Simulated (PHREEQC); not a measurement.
PHREEQC input (ion-association model, wateq4f.dat):

```
SOLUTION 1
  temp 80
  units mol/kgw
  pH 7 charge
  Cl 0.051
  Fe(3) 0.0116
  Cu(2) 0.0016
  Na 0.013
END
```

Output (species under 1e-10 mol/kgw left out):

```
Initial solution 1.

-----------------------------Solution composition------------------------------

	Elements           Molality       Moles

	Cl                5.100e-02   5.100e-02
	Cu(2)             1.600e-03   1.600e-03
	Fe(3)             1.160e-02   1.160e-02
	Na                1.300e-02   1.300e-02

----------------------------Description of solution----------------------------

                                       pH  =   2.119      Charge balance
                                       pe  =   4.000
                        Activity of water  =   0.999
                 Ionic strength (mol/kgw)  =   6.594e-02
                       Mass of water (kg)  =   1.000e+00
                 Total alkalinity (eq/kg)  =  -2.320e-02
                       Temperature (°C)  =  80.00
                  Electrical balance (eq)  =  -3.229e-15
 Percent error, 100*(Cat-|An|)/(Cat+|An|)  =  -0.00
                               Iterations  =  14
                                  Total H  = 1.110308e+02
                                  Total O  = 5.551540e+01

----------------------------Distribution of species----------------------------

                                               Log       Log       Log    mole V
   Species          Molality    Activity  Molality  Activity     Gamma  cm³/mol

   H+              9.180e-03   7.595e-03    -2.037    -2.119    -0.082      0.00
   H2O             5.551e+01   9.986e-01     1.744    -0.001     0.000     18.54
Cl            5.100e-02
   Cl-             4.819e-02   3.728e-02    -1.317    -1.429    -0.111     (0)
   FeCl+2          2.162e-03   8.431e-04    -2.665    -3.074    -0.409     (0)
   CuCl+           5.395e-04   4.199e-04    -3.268    -3.377    -0.109     (0)
   FeCl2+          4.106e-05   3.221e-05    -4.387    -4.492    -0.105     (0)
   CuCl2           1.368e-05   1.389e-05    -4.864    -4.857     0.007     (0)
   FeCl3           1.183e-07   1.201e-07    -6.927    -6.921     0.007     (0)
   CuCl3-          5.373e-09   4.182e-09    -8.270    -8.379    -0.109     (0)
Cu(2)         1.600e-03
   Cu+2            1.047e-03   4.307e-04    -2.980    -3.366    -0.386     (0)
   CuCl+           5.395e-04   4.199e-04    -3.268    -3.377    -0.109     (0)
   CuCl2           1.368e-05   1.389e-05    -4.864    -4.857     0.007     (0)
   CuCl3-          5.373e-09   4.182e-09    -8.270    -8.379    -0.109     (0)
   CuOH+           7.276e-10   5.663e-10    -9.138    -9.247    -0.109     (0)
Fe(3)         1.160e-02
   FeOH+2          5.758e-03   2.245e-03    -2.240    -2.649    -0.409     (0)
   FeCl+2          2.162e-03   8.431e-04    -2.665    -3.074    -0.409     (0)
   Fe2(OH)2+4      9.672e-04   1.991e-05    -3.014    -4.701    -1.686     (0)
   Fe+3            9.463e-04   1.718e-04    -3.024    -3.765    -0.741     (0)
   Fe(OH)2+        7.157e-04   5.687e-04    -3.145    -3.245    -0.100     (0)
   FeCl2+          4.106e-05   3.221e-05    -4.387    -4.492    -0.105     (0)
   Fe3(OH)4+5      1.407e-05   3.260e-08    -4.852    -7.487    -2.635     (0)
   FeCl3           1.183e-07   1.201e-07    -6.927    -6.921     0.007     (0)
   Fe(OH)3         7.181e-08   7.291e-08    -7.144    -7.137     0.007     (0)
Na            1.300e-02
   Na+             1.300e-02   1.023e-02    -1.886    -1.990    -0.104     (0)

------------------------------Saturation indices-------------------------------

  Phase               SI** log IAP   log K(353 K,   1 atm)

  Atacamite        -7.01     -1.80    5.21  Cu2(OH)3Cl
  Cu(OH)2          -6.03      0.87    6.90  Cu(OH)2
  Fe(OH)2.7Cl.3     4.57      1.53   -3.04  Fe(OH)2.7Cl0.3
  Fe(OH)3(a)       -2.30      2.59    4.89  Fe(OH)3
  Goethite          5.25      2.59   -2.65  FeOOH
  H2(g)           -12.24    -15.59   -3.35  H2
  H2O(g)           -0.31     -0.00    0.31  H2O
  Halite           -5.11     -3.42    1.69  NaCl
  Hematite         12.71      5.19   -7.53  Fe2O3
  Maghemite        -1.20      5.19    6.39  Fe2O3
  Melanothallite   -8.55     -6.22    2.32  CuCl2
  O2(g)           -43.11    -46.22   -3.11  O2
  Tenorite         -5.01      0.87    5.88  CuO

**For a gas, SI = log10(fugacity). Fugacity = pressure * phi / 1 atm.
  For ideal gases, phi = 1.
```

Precipitation was switched off in this run. Saturation is exceeded, for instance for Hematite (slow to form), Goethite (slow to form); the values hold only as long as no solid forms. At this temperature some constants are extrapolated from 25 °C, and those without enthalpy data are left unchanged. Rows of some solids may be left out of the saturation table. The pe isn't typed and stays at its default of 4, so the indices of metals, sulfur and redox gases mean little. Solids whose constants lack an enthalpy keep their 25 °C log K in the table.
